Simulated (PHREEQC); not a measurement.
Synthetic water in mmol/kgw, 25 °C, pH 3.43, pe 10.4:

```csv
constituent,mmol/kgw
Na,14
K,2.08
Ca,17.4
Mg,0.0841
Cl,10.5
S(6),25.7
Al,4.25
Sr,0.252
Zn,0.0051
Ni,0.568
```

Cl is adjusted to close the charge balance.
Valence states are taken as typed.

All values are PHREEQC results (ion-association model, wateq4f.dat), not measurements.

```csv
quantity,before,after
ionic strength (mol/kgw),0.0741,0.138
SO4-2 (mol/kgw),0.0146,0.0266
Ca+2 (mol/kgw),0.0116,0.0216
CaSO4 (mol/kgw),0.00580,0.0132
AlSO4+ (mol/kgw),0.00304,0.00583
SI of Gypsum (CaSO4:2H2O),+0.05,+0.41
SI of Celestite (SrSO4),+0.27,+0.63
```

Problem. Which change was made?
A. K from 2.08 to 6.24 mmol/kgw
B. Mg from 0.0841 to 0.168 mmol/kgw
C. all concentrations times 2 at the same typed pH

Solution. C, all concentrations times 2 at the same typed pH

No solid was allowed to form. Some of these states are supersaturated (in Celestite, Gypsum, for instance).
